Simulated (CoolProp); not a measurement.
The fluid at 326.27 K and 0.118 MPa flows at 0.64 m/s in a round tube of 100 mm bore and 15 µm roughness, fully developed (64/Re and Nu = 3.66 if laminar; Colebrook and Gnielinski if turbulent). The same conditions are run with several fluids, on thermodynamics alone (safety and materials aside).

Model: reference Helmholtz-energy equation of state of each fluid (o-xylene: Zhou 2012; ethylbenzene: Zhou 2012; benzene: Thol 2012; n-dodecane: Lemmon 2004; ethanol: Schroeder 2014), in CoolProp.

Rank o-xylene, ethylbenzene, benzene, n-dodecane, ethanol by Reynolds number, highest first.

benzene (127000), ethylbenzene (117000), o-xylene (101000), ethanol (74400), n-dodecane (52900)

| fluid | Darcy friction factor | pressure drop (Pa/m) | heat-transfer coefficient (W/(m² K)) | mass flow (kg/h) |
|---|---|---|---|---|
| o-xylene | 0.0187 | 32.7 | 820 | 15400 |
| ethylbenzene | 0.0183 | 31.3 | 855 | 15200 |
| benzene | 0.0180 | 31.1 | 931 | 15300 |
| n-dodecane | 0.0212 | 31.4 | 625 | 13100 |
| ethanol | 0.0198 | 30.8 | 909 | 13800 |

Transport values come from each fluid's own correlations; those of ethylbenzene are estimates that may be off by 10 % or more.
